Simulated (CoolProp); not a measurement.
The fluid at 429.94 K and 0.647 MPa expands adiabatically to 0.0435 MPa with isentropic efficiency 0.9. The same conditions are run with several fluids, on thermodynamics alone (safety and materials aside).

Model: reference Helmholtz-energy equation of state of each fluid (acetone: Lemmon 2006; R124: de Vries 1995; nitrous oxide: Lemmon 2006; oxygen: Schmidt 1985; methane: Setzmann 1991), in CoolProp.

Task: Rank acetone, R124, nitrous oxide, oxygen, methane by work (kJ/kg), highest first.

Result: methane (409), oxygen (190), nitrous oxide (151), acetone (124), R124 (56.5)

```json
[
 {"fluid": "acetone", "final temperature (K)": "335.3", "final density (kg/m³)": "0.925"},
 {"fluid": "R124", "final temperature (K)": "359.3", "final density (kg/m³)": "2.00"},
 {"fluid": "nitrous oxide", "final temperature (K)": "263.5", "final density (kg/m³)": "0.877"},
 {"fluid": "oxygen", "final temperature (K)": "223.8", "final density (kg/m³)": "0.749"},
 {"fluid": "methane", "final temperature (K)": "255.4", "final density (kg/m³)": "0.329"}
]
```

Above 300 K oxygen's equation is extrapolated.
